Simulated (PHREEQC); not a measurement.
Solution (25 °C): 0.03 mol K2SO4 and 0.0054 mol NiSO4 per kg of water. Closed to the air; pH follows from the charge balance.

All values are PHREEQC results (ion-association model, wateq4f.dat), not measurements.

**Question.** Give the saturation index SI = log(IAP/K) of Ni(OH)2 (Ni(OH)2), Morenosite (NiSO4:7H2O), before anything precipitates. Which could form?

**Answer.** Ni(OH)2 -0.66; Morenosite -2.55. All of them are undersaturated. (pH 6.54.)
